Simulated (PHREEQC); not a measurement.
0.019 g of hydrous ferric oxide (600 m²/g; 0.2 weak and 0.005 strong sites per Fe, Dzombak-Morel constants, diffuse double layer) in 1 kg of water with 0.001 mol/kgw of an inert sodium salt and 0.00054 mmol/kgw NaF and 0.017 mmol/kgw CuCl2, at 25 °C; the pH is set by adding NaOH or the inert anion's acid. Oxygen is held at 0.21 atm. The system is closed to CO2. No solid was allowed to form.

Base run: PHREEQC, ion-association model, wateq4f.dat. Each further column changes one thing. The table gives F sorbed (%).

| pH | base | no electrostatic term (-no_edl) | background salt from 0.001 to 0.0001 mol/kgw | oxide from 0.019 to 0.095 g/kgw | 1.1e-05 mol/kgw Na2HAsO4 added |
|---|---|---|---|---|---|
| 3 | 81.1 | 0.0 | 86.0 | ___ | ___ |
| 3.5 | 85.0 | 0.1 | ___ | ___ | 57.4 |
| 4.5 | 68.9 | 0.1 | 77.4 | 91.9 | 26.8 |
| 5 | 50.6 | 0.1 | 58.6 | ___ | 12.2 |
| 5.5 | 31.1 | 0.1 | ___ | 68.7 | 4.5 |
| 6.5 | 9.3 | 0.1 | 10.4 | 23.9 | 0.5 |
| 7 | 3.9 | 0.1 | 4.3 | 9.6 | 0.1 |
| 7.5 | 1.4 | 0.1 | 1.5 | 3.4 | 0.1 |
| 8.5 | 0.1 | 0.1 | 0.2 | 0.4 | 0.0 |
| 9 | 0.0 | 0.1 | 0.0 | 0.1 | 0.0 |

Problem. Complete the blanks.

Solution. 
- 3, oxide from 0.019 to 0.095 g/kgw: 95.6
- 3, 1.1e-05 mol/kgw Na2HAsO4 added: 53.2
- 3.5, background salt from 0.001 to 0.0001 mol/kgw: 90.3
- 3.5, oxide from 0.019 to 0.095 g/kgw: 96.6
- 5, oxide from 0.019 to 0.095 g/kgw: 83.8
- 5.5, background salt from 0.001 to 0.0001 mol/kgw: 36.3

In at least one series the solution becomes supersaturated in solids that the run did not let form, among them Tenorite. The database's constant for dissolved Cu(OH)2 is higher than later reviews accept. The oxide is taken as insoluble; below pH 4 it would dissolve. The database has no arsenate complexes of Cu.
